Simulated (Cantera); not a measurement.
## Reactions in the system H-Hg-N-O

Source: NASA polynomial tables (part measured, part estimated), evaluated in Cantera. Values are per mole of reaction as written; species without (g) are pure solids or liquids, kept so even where they would boil at 1 bar.

2 NH3(g) + 7 HgO ⇌ 3 H2O(g) + 7 Hg(g) + 2 NO2(g)

```csv
T (K),ΔH° (kJ),ΔS° (J/K),ΔG° (kJ),log10 K
423,490.5,1367.9,-88.1,10.88
498,483.1,1351.8,-190.1,19.94
573,474.6,1336.0,-290.9,26.52
648,465.3,1320.8,-390.5,31.48
723,455.4,1306.2,-489.1,35.33
798,444.9,1292.5,-586.5,38.39
873,434.1,1279.5,-682.9,40.86
948,422.9,1267.2,-778.4,42.89
```
